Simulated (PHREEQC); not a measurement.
PHREEQC input (ion-association model, phreeqc.dat):

```
SOLUTION 1
  temp 25
  units mmol/kgw
  pH 7 charge
  Ba 10
END
```

Output (species under 1e-10 mol/kgw left out):

```
Initial solution 1.

-----------------------------Solution composition------------------------------

	Elements           Molality       Moles

	Ba                1.000e-02   1.000e-02

----------------------------Description of solution----------------------------

                                       pH  =  12.216      Charge balance
                                       pe  =   4.000
    Specific Conductance (µS/cm,  25°C)  = 4465
                        Density (g/cm³)  =   0.99895
                               Volume (L)  =   1.00277
                        Activity of water  =   0.999
                 Ionic strength (mol/kgw)  =   2.934e-02
                       Mass of water (kg)  =   1.000e+00
                 Total alkalinity (eq/kg)  =   2.000e-02
                       Temperature (°C)  =  25.00
                  Electrical balance (eq)  =  -9.437e-16
 Percent error, 100*(Cat-|An|)/(Cat+|An|)  =  -0.00
                               Iterations  =   6
                                  Total H  = 1.110324e+02
                                  Total O  = 5.552622e+01

----------------------------Distribution of species----------------------------

                                               Log       Log       Log    mole V
   Species          Molality    Activity  Molality  Activity     Gamma  cm³/mol

   OH-             1.967e-02   1.663e-02    -1.706    -1.779    -0.073     -3.94
   H2O             5.551e+01   9.995e-01     1.744    -0.000     0.000     18.07
Ba            1.000e-02
   Ba+2            9.670e-03   5.066e-03    -2.015    -2.295    -0.281    -12.33
   BaOH+           3.299e-04   2.820e-04    -3.482    -3.550    -0.068     (0)

------------------------------Saturation indices-------------------------------

  Phase               SI** log IAP   log K(298 K,   1 atm)

  H2(g)           -32.48    -35.58   -3.10  H2
  H2O(g)           -1.50     -0.00    1.50  H2O
  O2(g)           -18.32    -21.22   -2.89  O2

**For a gas, SI = log10(fugacity). Fugacity = pressure * phi / 1 atm.
  For ideal gases, phi = 1.
```

No solid was allowed to form. Rows of some solids may be left out of the saturation table. The pe isn't typed and stays at its default of 4, so the indices of metals, sulfur and redox gases mean little.
